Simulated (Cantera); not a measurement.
Predominance diagram of Cu at 675 K against the partial pressures of O₂ and F₂ (log10, bar). Source: NASA polynomial tables (part measured, part estimated), evaluated in Cantera. Candidates: Cu(s), CuF₂(s), CuO(s), Cu₂O(s). Only these pure phases compete in this equilibrium. 

Question: Which phase is stable at these pairs, and which metal-bearing vapour leads over it? (-6.4, -29.5); (-33.7, 1); (-51, -37.2); (-1.5, -2.8); (-28.7, -14.3); (-26.3, -25.7); (-26.3, -33.4)

Answer: 
```csv
log p(O₂),log p(F₂),phase,chief vapour,log p (bar)
-6.4,-29.5,CuF₂(s),CuF₂,-11.4
-33.7,1,CuF₂(s),CuF₂,-11.4
-51,-37.2,Cu(s),CuF,-12.9
-1.5,-2.8,CuF₂(s),CuF₂,-11.4
-28.7,-14.3,CuF₂(s),CuF₂,-11.4
-26.3,-25.7,CuF₂(s),CuF₂,-11.4
-26.3,-33.4,CuF₂(s),CuF,-11.2
```
